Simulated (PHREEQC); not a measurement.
PHREEQC input (Pitzer model, pitzer.dat):

```
SOLUTION 1
  temp 33
  units mol/kgw
  pH 7 charge
  Br 2.5
  Li 5.2
  S(6) 0.121
  Na 0.242
  Cl 2.7
END
```

Output (species under 1e-12 mol/kgw left out):

```
Initial solution 1.

-----------------------------Solution composition------------------------------

	Elements           Molality       Moles

	Br                2.500e+00   2.500e+00
	Cl                2.700e+00   2.700e+00
	Li                5.200e+00   5.200e+00
	Na                2.420e-01   2.420e-01
	S(6)              1.210e-01   1.210e-01

----------------------------Description of solution----------------------------

                                       pH  =   6.326      Charge balance
                                       pe  =   4.000
    Specific Conductance (µS/cm,  33°C)  = 246274
                        Density (g/cm³)  =   1.19360
                               Volume (L)  =   1.13000
                        Activity of water  =   0.717
                 Ionic strength (mol/kgw)  =   5.563e+00
                       Mass of water (kg)  =   1.000e+00
                 Total alkalinity (eq/kg)  =   2.979e-16
                       Temperature (°C)  =  33.00
                  Electrical balance (eq)  =   8.241e-13
 Percent error, 100*(Cat-|An|)/(Cat+|An|)  =   0.00
                               Iterations  =  14
                         Gamma iterations  =   6
                      Osmotic coefficient  =   1.71392
                         Density of water  =   0.99470
                                  Total H  = 1.110124e+02
                                  Total O  = 5.599022e+01

----------------------------Distribution of species----------------------------

                                                    MacInnes  MacInnes
                                MacInnes       Log       Log       Log    mole V
   Species          Molality    Activity  Molality  Activity     Gamma  cm³/mol

   OH-             4.235e-07   2.762e-08    -6.373    -7.559    -1.186      4.55
   H+              4.234e-08   4.723e-07    -7.373    -6.326     1.047      0.00
   H2O             5.551e+01   7.173e-01     1.744    -0.144     0.000     18.11
Br            2.500e+00
   Br-             2.500e+00   2.014e+00     0.398     0.304    -0.094     26.49
Cl            2.700e+00
   Cl-             2.700e+00   1.656e+00     0.431     0.219    -0.212     20.19
Li            5.200e+00
   Li+             5.200e+00   4.417e+01     0.716     1.645     0.929      0.08
Na            2.420e-01
   Na+             2.420e-01   8.861e-01    -0.616    -0.053     0.564      1.30
S(6)          1.210e-01
   SO4-2           1.210e-01   5.813e-04    -0.917    -3.236    -2.318     26.31
   HSO4-           3.811e-07   3.277e-08    -6.419    -7.485    -1.066     42.49

------------------------------Saturation indices-------------------------------

  Phase               SI** log IAP   log K(306 K,   1 atm)

  H2O(g)           -1.45     -0.14    1.30  H2O
  Halite           -1.43      0.17    1.60  NaCl
  Mirabilite       -3.87     -4.78   -0.92  Na2SO4:10H2O
  Thenardite       -3.00     -3.34   -0.34  Na2SO4

**For a gas, SI = log10(fugacity). Fugacity = pressure * phi / 1 atm.
  For ideal gases, phi = 1.
```

Precipitation was switched off in this run. Rows of some solids may be left out of the saturation table. The pe isn't typed and stays at its default of 4, so the indices of metals, sulfur and redox gases mean little. Solids whose constants lack an enthalpy keep their 25 °C log K in the table.
